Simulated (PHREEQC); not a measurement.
Part of a PHREEQC output (ion-association model, phreeqc.dat) (species under 1e-09 mol/kgw left out):

```
Initial solution 1.

-----------------------------Solution composition------------------------------

	Elements           Molality       Moles

	B                 1.040e-03   1.040e-03
	C(4)              2.500e-01   2.500e-01
	Na                2.505e-01   2.505e-01

----------------------------Description of solution----------------------------

                                       pH  =   7.567      Charge balance
                                       pe  =   4.000
    Specific Conductance (µS/cm,  55°C)  = 29363
                        Density (g/cm³)  =   1.00011
                               Volume (L)  =   1.02082
                        Activity of water  =   0.992
                 Ionic strength (mol/kgw)  =   2.327e-01
                       Mass of water (kg)  =   1.000e+00
                 Total alkalinity (eq/kg)  =   2.505e-01
                       Total CO2 (mol/kg)  =   2.500e-01
                       Temperature (°C)  =  55.00
                  Electrical balance (eq)  =  -2.408e-12
 Percent error, 100*(Cat-|An|)/(Cat+|An|)  =  -0.00
                               Iterations  =   6
                                  Total H  = 1.112490e+02
                                  Total O  = 5.625130e+01

----------------------------Distribution of species----------------------------

                                               Log       Log       Log    mole V
   Species          Molality    Activity  Molality  Activity     Gamma  cm³/mol

   OH-             3.932e-06   2.679e-06    -5.405    -5.572    -0.167     -3.04
   H+              3.463e-08   2.710e-08    -7.461    -7.567    -0.106      0.00
   H2O             5.551e+01   9.918e-01     1.744    -0.004     0.000     18.28
B             1.040e-03
   H3BO3           9.899e-04   1.044e-03    -3.004    -2.981     0.023     40.88
   H2BO3-          5.011e-05   3.647e-05    -4.300    -4.438    -0.138     (0)
C(4)          2.500e-01
   HCO3-           2.211e-01   1.604e-01    -0.655    -0.795    -0.139     26.74
   NaHCO3          1.232e-02   1.300e-02    -1.909    -1.886     0.023      1.80
   CO2             8.031e-03   8.473e-03    -2.095    -2.072     0.023     35.92
   NaCO3-          7.014e-03   5.104e-03    -2.154    -2.292    -0.138      1.79
   CO3-2           1.489e-03   4.122e-04    -2.827    -3.385    -0.558     -3.65
   (CO2)2          2.878e-06   3.036e-06    -5.541    -5.518     0.023     71.84
Na            2.505e-01
   Na+             2.312e-01   1.682e-01    -0.636    -0.774    -0.138      0.14
   NaHCO3          1.232e-02   1.300e-02    -1.909    -1.886     0.023      1.80
   NaCO3-          7.014e-03   5.104e-03    -2.154    -2.292    -0.138      1.79

------------------------------Saturation indices-------------------------------

  Phase               SI** log IAP   log K(328 K,   1 atm)

  CO2(g)           -0.32     -2.07   -1.75  CO2
  H2(g)           -23.26    -26.40   -3.14  H2
  H2O(g)           -0.81     -0.00    0.81  H2O
  O2(g)           -27.74    -30.79   -3.05  O2

**For a gas, SI = log10(fugacity). Fugacity = pressure * phi / 1 atm.
  For ideal gases, phi = 1.
```

What share of the B does its main species hold, and what mean charge does dissolved B carry?

H3BO3 holds 95 % of the B; over all its species the charge per B is -0.05.

No solid was allowed to form. Away from 25 °C the constants follow the database's enthalpies or fits; those with neither stay at their 25 °C values. Rows of some solids may be left out of the saturation table. The pe isn't typed and stays at its default of 4, so the indices of metals, sulfur and redox gases mean little. Solids whose constants lack an enthalpy keep their 25 °C log K in the table.
